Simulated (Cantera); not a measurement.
**Dilute partial oxidation**

An isothermal, constant-pressure homogeneous reactor starts with C2H4 : O2 : N2 = 0.011 : 0.0077 : 1 (molar parts), equivalence ratio 4.3, at 1450 K and 1200000 Pa.

Model: GRI-Mech 3.0 (53 species, 325 reactions), integrated in Cantera. GRI-Mech 3.0 was tuned for natural gas; its chemistry of ethylene as a main component is partial and can be far from experiment. GRI-Mech 3.0 stops at C3 and has no aromatics, soot or wall deposition, so with more carbon than oxygen in the feed, carbon stays in small species such as C2H2 where larger ones or solid carbon would form. The pressure lies above the range GRI-Mech 3.0 was tuned for (to about 10 atm).

```json
[
 {"t (s)": "0.000100", "x C2H4": "0.00455", "x O2": "0.00276", "x CH2CO": "0.000776", "x NO": "6.47e-8", "x HCO": "2.38e-7", "x HO2": "6.32e-6"},
 {"t (s)": "0.000242", "x C2H4": "0.00325", "x O2": "0.00161", "x CH2CO": "0.000544", "x NO": "5.20e-8", "x HCO": "5.61e-8", "x HO2": "2.50e-6"},
 {"t (s)": "0.000588", "x C2H4": "0.00227", "x O2": "0.000895", "x CH2CO": "0.000323", "x NO": "3.65e-8", "x HCO": "1.37e-8", "x HO2": "9.95e-7"},
 {"t (s)": "0.00143", "x C2H4": "0.00147", "x O2": "0.000465", "x CH2CO": "0.000158", "x NO": "2.52e-8", "x HCO": "3.38e-9", "x HO2": "3.70e-7"},
 {"t (s)": "0.00346", "x C2H4": "0.000865", "x O2": "0.000228", "x CH2CO": "6.15e-5", "x NO": "1.83e-8", "x HCO": "9.03e-10", "x HO2": "1.24e-7"},
 {"t (s)": "0.00838", "x C2H4": "0.000486", "x O2": "0.000104", "x CH2CO": "1.86e-5", "x NO": "1.43e-8", "x HCO": "2.92e-10", "x HO2": "3.57e-8"},
 {"t (s)": "0.0203", "x C2H4": "0.000301", "x O2": "4.13e-5", "x CH2CO": "4.77e-6", "x NO": "1.14e-8", "x HCO": "1.23e-10", "x HO2": "8.84e-9"},
 {"t (s)": "0.0492", "x C2H4": "0.000236", "x O2": "1.13e-5", "x CH2CO": "1.15e-6", "x NO": "8.86e-9", "x HCO": "7.15e-11", "x HO2": "1.72e-9"},
 {"t (s)": "0.119", "x C2H4": "0.000227", "x O2": "1.05e-6", "x CH2CO": "3.57e-7", "x NO": "5.79e-9", "x HCO": "5.85e-11", "x HO2": "1.40e-10"},
 {"t (s)": "0.289", "x C2H4": "0.000230", "x O2": "4.53e-9", "x CH2CO": "2.79e-7", "x NO": "2.26e-9", "x HCO": "5.74e-11", "x HO2": "<1e-12"},
 {"t (s)": "0.702", "x C2H4": "0.000238", "x O2": "<1e-12", "x CH2CO": "2.61e-7", "x NO": "2.83e-10", "x HCO": "5.78e-11", "x HO2": "<1e-12"},
 {"t (s)": "1.70", "x C2H4": "0.000249", "x O2": "<1e-12", "x CH2CO": "2.36e-7", "x NO": "7.33e-11", "x HCO": "5.88e-11", "x HO2": "<1e-12"},
 {"t (s)": "4.12", "x C2H4": "0.000257", "x O2": "<1e-12", "x CH2CO": "2.10e-7", "x NO": "6.37e-11", "x HCO": "6.15e-11", "x HO2": "<1e-12"},
 {"t (s)": "10.0", "x C2H4": "0.000259", "x O2": "<1e-12", "x CH2CO": "1.78e-7", "x NO": "5.15e-11", "x HCO": "6.68e-11", "x HO2": "<1e-12"}
]
```
x: mole fraction; the columns are a selection and need not sum to one.

Equilibrium at this temperature and pressure: C2H4 1.41e-5, O2 <1e-12, CH2CO 5.17e-9, NO <1e-12, HCO 1.28e-10, HO2 <1e-12 (gas phase only).
